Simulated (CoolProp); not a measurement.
A single-stage vapour-compression cycle with R1234yf: evaporating at 277.15 K (dew point), condensing at 330.15 K (bubble point), superheat 0 K, subcooling 2 K, compressor efficiency 0.6, no pressure losses. Each further row changes one setting.

Values from CoolProp's reference Helmholtz-energy equation of state, Lemmon 2022.

| case | cooling COP | pressure ratio | discharge temperature (K) | refrigerating effect (kJ/kg) | volumetric capacity (kJ/m³) |
|---|---|---|---|---|---|
| as stated | 2.09 | 4.25 | 340.3 | 88.4 | 1770 |
| evaporating temperature 282.15 K | ___ | 3.62 | 339.1 | 91.6 | 2150 |
| condensing temperature 325.15 K | 2.46 | 3.78 | ___ | 96.1 | 1930 |
| subcooling 7 K | 2.28 | 4.25 | 340.3 | 96.2 | 1930 |
| superheat 10 K | 2.17 | 4.25 | 350.3 | 97.8 | ___ |
| compressor efficiency 0.5 | 1.74 | 4.25 | 347.2 | 88.4 | 1770 |

Question: Some entries are withheld; supply them.

Answer: 
- evaporating temperature 282.15 K, cooling COP: 2.44
- condensing temperature 325.15 K, discharge temperature (K): 334.8
- superheat 10 K, volumetric capacity (kJ/m³): 1860
